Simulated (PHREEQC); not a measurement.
Dissolve 1.1 mol/kgw NaCl, 0.07 mol/kgw NaHCO3 and 0.024 mol/kgw HCl at 25 °C. Closed to the air; pH follows from the charge balance.

Computed with PHREEQC (Pitzer model, pitzer.dat).

Problem. Give the saturation index SI = log(IAP/K) of Natron (Na2CO3:10H2O), Nahcolite (NaHCO3), Halite (NaCl), before anything precipitates. Which could form?

Solution. Natron -5.16; Nahcolite -1.28; Halite -1.83. All of them are undersaturated. (pH 6.29.)

In brines, pH and single-ion activities rest on the MacInnes convention.
